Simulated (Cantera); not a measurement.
Cantera with NASA thermochemical tables; ideal gases at 1 bar, condensed phases pure. Values are per mole of reaction as written; species without (g) are pure solids or liquids, kept so even where they would boil at 1 bar. VN, VO: taken at fixed stoichiometry.

### Question
Between 473 and 1273 K, where is each reaction favourable under standard conditions?
- 2 V2O5 + N2(g) → 2 V2O3 + 2 NO2(g)
- N2O(g) + VN → VO + 3 N(g)
- 2 V + 3 N2O(g) → V2O3 + 3 N2(g)

### Answer
- 2 V2O5 + N2(g) → 2 V2O3 + 2 NO2(g): ΔG° is 627 kJ at 473 K and 507 kJ at 1273 K; it stays positive (K < 1). ΔH° is 583 kJ and ΔS° 60 J/K at 1273 K.
- N2O(g) + VN → VO + 3 N(g): ΔG° is 1006 kJ at 473 K and 795 kJ at 1273 K; it stays positive (K < 1). ΔH° is 1139 kJ and ΔS° 271 J/K at 1273 K.
- 2 V + 3 N2O(g) → V2O3 + 3 N2(g): ΔG° is -1443 kJ at 473 K and -1424 kJ at 1273 K; it stays negative (K > 1). ΔH° is -1449 kJ and ΔS° -20 J/K at 1273 K.
